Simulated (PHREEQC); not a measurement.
PHREEQC input (ion-association model, wateq4f.dat):

```
SOLUTION 1
  temp 25
  units mol/kgw
  pH 7 charge
  S(6) 0.012
  Zn 0.012
  B 0.26
END
```

Output (species under 1e-10 mol/kgw left out):

```
Initial solution 1.

-----------------------------Solution composition------------------------------

	Elements           Molality       Moles

	B                 2.600e-01   2.600e-01
	S(6)              1.200e-02   1.200e-02
	Zn                1.200e-02   1.200e-02

----------------------------Description of solution----------------------------

                                       pH  =   4.967      Charge balance
                                       pe  =   4.000
                        Activity of water  =   0.995
                 Ionic strength (mol/kgw)  =   3.137e-02
                       Mass of water (kg)  =   1.000e+00
                 Total alkalinity (eq/kg)  =  -5.630e-13
                       Temperature (°C)  =  25.00
                  Electrical balance (eq)  =   8.262e-13
 Percent error, 100*(Cat-|An|)/(Cat+|An|)  =   0.00
                               Iterations  =   7
                                  Total H  = 1.117924e+02
                                  Total O  = 5.633422e+01

----------------------------Distribution of species----------------------------

                                               Log       Log       Log    mole V
   Species          Molality    Activity  Molality  Activity     Gamma  cm³/mol

   H+              1.236e-05   1.078e-05    -4.908    -4.967    -0.059      0.00
   OH-             1.098e-09   9.241e-10    -8.959    -9.034    -0.075     (0)
   H2O             5.551e+01   9.952e-01     1.744    -0.002     0.000     18.07
B             2.600e-01
   H3BO3           2.600e-01   2.619e-01    -0.585    -0.582     0.003     (0)
   H2BO3-          1.676e-05   1.398e-05    -4.776    -4.855    -0.079     (0)
S(6)          1.200e-02
   SO4-2           7.589e-03   3.972e-03    -2.120    -2.401    -0.281     (0)
   ZnSO4           3.912e-03   3.940e-03    -2.408    -2.404     0.003     (0)
   Zn(SO4)2-2      2.468e-04   1.272e-04    -3.608    -3.895    -0.288     (0)
   HSO4-           4.910e-06   4.164e-06    -5.309    -5.381    -0.072     (0)
Zn            1.200e-02
   Zn+2            7.841e-03   4.232e-03    -2.106    -2.373    -0.268     (0)
   ZnSO4           3.912e-03   3.940e-03    -2.408    -2.404     0.003     (0)
   Zn(SO4)2-2      2.468e-04   1.272e-04    -3.608    -3.895    -0.288     (0)
   ZnOH+           5.055e-07   4.283e-07    -6.296    -6.368    -0.072     (0)
   Zn(OH)2         4.507e-10   4.540e-10    -9.346    -9.343     0.003     (0)

------------------------------Saturation indices-------------------------------

  Phase               SI** log IAP   log K(298 K,   1 atm)

  Bianchite        -3.02     -4.79   -1.76  ZnSO4:6H2O
  Goslarite        -2.83     -4.79   -1.96  ZnSO4:7H2O
  H2(g)           -17.93    -21.08   -3.15  H2
  H2O(g)           -1.51     -0.00    1.51  H2O
  O2(g)           -47.32    -50.21   -2.89  O2
  Zincite(c)       -3.58      7.56   11.14  ZnO
  Zincosite        -7.78     -4.77    3.01  ZnSO4
  Zn(OH)2-a        -4.89      7.56   12.45  Zn(OH)2
  Zn(OH)2-b        -4.19      7.56   11.75  Zn(OH)2
  Zn(OH)2-c        -4.64      7.56   12.20  Zn(OH)2
  Zn(OH)2-e        -3.94      7.56   11.50  Zn(OH)2
  Zn(OH)2-g        -4.15      7.56   11.71  Zn(OH)2
  Zn2(OH)2SO4      -4.72      2.78    7.50  Zn2(OH)2SO4
  Zn3O(SO4)2      -21.01     -1.99   19.02  ZnO:2ZnSO4
  Zn4(OH)6SO4     -10.50     17.90   28.40  Zn4(OH)6SO4
  ZnMetal         -36.13    -10.37   25.76  Zn
  ZnO(a)           -3.75      7.56   11.31  ZnO
  ZnSO4:H2O        -4.21     -4.78   -0.57  ZnSO4:H2O

**For a gas, SI = log10(fugacity). Fugacity = pressure * phi / 1 atm.
  For ideal gases, phi = 1.
```

No solid was allowed to form. Rows of some solids may be left out of the saturation table. The pe isn't typed and stays at its default of 4, so the indices of metals, sulfur and redox gases mean little.
